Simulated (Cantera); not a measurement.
A freely propagating, adiabatic, planar premixed flame of 6.17 % C₂H₆, 18.0 % O₂, 75.8 % N₂, equivalence ratio 1.2, unburnt at 700 K and 75.0 Torr; mixture-averaged transport, grid criteria slope 0.08 and curve 0.16, no radiation.

Detailed kinetics in Cantera: GRI-Mech 3.0 (53 species, 325 reactions). Burning velocities carry a grid error of a few per cent, more on coarse grids.

x: mole fraction of selected species; z is measured from the peak of heat release.

| z (mm) | T (K) | u (m/s) | x C₂H₆ | x O₂ | x CH₃ | x CO | x OH | x HCO |
|---|---|---|---|---|---|---|---|---|
| -7.42 | 700 | 2.03 | 0.0616 | 0.180 | 1.97e-8 | 3.31e-6 | <1e-8 | <1e-8 |
| -4.95 | 701 | 2.04 | 0.0614 | 0.179 | 2.52e-7 | 4.41e-5 | <1e-8 | <1e-8 |
| -3.71 | 707 | 2.06 | 0.0610 | 0.178 | 1.64e-6 | 0.000234 | ? | <1e-8 |
| -2.47 | 752 | 2.22 | 0.0593 | 0.173 | 3.30e-5 | 0.00201 | ? | <1e-8 |
| -1.24 | 1084 | 3.30 | 0.0423 | 0.141 | 0.00174 | 0.0186 | ? | 2.98e-6 |
| -0.618 | 1451 | 4.54 | 0.0172 | 0.102 | 0.00630 | 0.0433 | ? | 4.97e-5 |
| 0 | 1801 | 5.75 | 0.00130 | 0.0576 | 0.00437 | 0.0711 | ? | 0.000135 |
| 0.618 | 1966 | 6.31 | 1.04e-5 | 0.0299 | 0.000623 | 0.0798 | ? | 5.28e-5 |
| 1.24 | 2007 | 6.43 | 1.92e-8 | 0.0177 | 5.07e-5 | 0.0749 | ? | 6.56e-6 |
| 2.47 | 2024 | 6.46 | <1e-8 | 0.0110 | 2.95e-7 | 0.0648 | 0.00911 | 6.31e-8 |
| 4.95 | 2035 | 6.48 | <1e-8 | 0.00912 | <1e-8 | 0.0583 | 0.00920 | 1.98e-8 |
| 9.89 | 2046 | 6.50 | <1e-8 | 0.00863 | <1e-8 | 0.0568 | 0.00914 | 1.88e-8 |
| 19.8 | 2064 | 6.55 | <1e-8 | 0.00818 | <1e-8 | 0.0565 | 0.00902 | 1.75e-8 |

**Question.** What belongs in the gaps?

**Answer.** 
- -3.71, x OH: 2.03e-8
- -2.47, x OH: 1.42e-6
- -1.24, x OH: 5.11e-5
- -0.618, x OH: 0.000400
- 0, x OH: 0.00231
- 0.618, x OH: 0.00570
- 1.24, x OH: 0.00797
